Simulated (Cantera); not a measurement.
Input: 1 mol SiCl4, a varied amount of CH4, 3.4 mol H2, held at 0.133 bar.

Cantera equilibrium calculation (NASA polynomials, part measured and part estimated; ideal gas, pure solids and liquids). Candidate condensed phases: C, C6H6, C7H8, C8H18, Si, SiC; 109 gas species. The tables' values for SiCl3 are old estimates. Rates play no part.

### Question
What condenses at these points (T in °C, n(CH4) in mol): (1227, 0.9); (927, 0.2); (1427, 0.9); (1327, 0.9); (1627, 0.38)?

### Answer
| T (°C) | n(CH4) in mol | condensed phases | Si condensed (%) |
|---|---|---|---|
| 1227 | 0.9 | C + SiC | 78.4 |
| 927 | 0.2 | SiC | 20.0 |
| 1427 | 0.9 | C + SiC | 76.2 |
| 1327 | 0.9 | C + SiC | 79.0 |
| 1627 | 0.38 | SiC | 38.0 |
